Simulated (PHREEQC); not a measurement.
Model water analysis in mg/L, 3.3 °C, pH 2.72, pe 10.6:

| constituent | mg/L |
|---|---|
| Na | 236 |
| K | 24.5 |
| Ca | 597 |
| Mg | 404 |
| Cl | 971 |
| S(6) as SO4 | 2370 |
| Sr | 18.5 |
| Zn | 0.489 |
| O(0) (dissolved oxygen) | 5.11 |
| Pb | 328 |

Valence states are taken as typed.

Model: ion-association model, wateq4f.dat, run in PHREEQC.

| quantity | before | after |
|---|---|---|
| ionic strength (mol/kgw) | 0.0999 | 0.359 |
| SO4-2 (mol/kgw) | 0.0149 | 0.0496 |
| Mg+2 (mol/kgw) | 0.0129 | 0.0468 |
| Ca+2 (mol/kgw) | 0.0110 | 0.0399 |
| SI of Gypsum (CaSO4:2H2O) | +0.01 | +0.75 |
| SI of Anglesite (PbSO4) | +2.05 | +2.67 |

Q: Which change was made?
A) Na from 236 to 118 mg/L
B) all concentrations times 4 at the same typed pH
C) Pb from 328 to 984 mg/L

A: B, all concentrations times 4 at the same typed pH

Precipitation was switched off in this run. Some of these states are supersaturated (in Anglesite, Celestite, for instance). Away from 25 °C the constants follow the database's enthalpies or fits; those with neither stay at their 25 °C values.
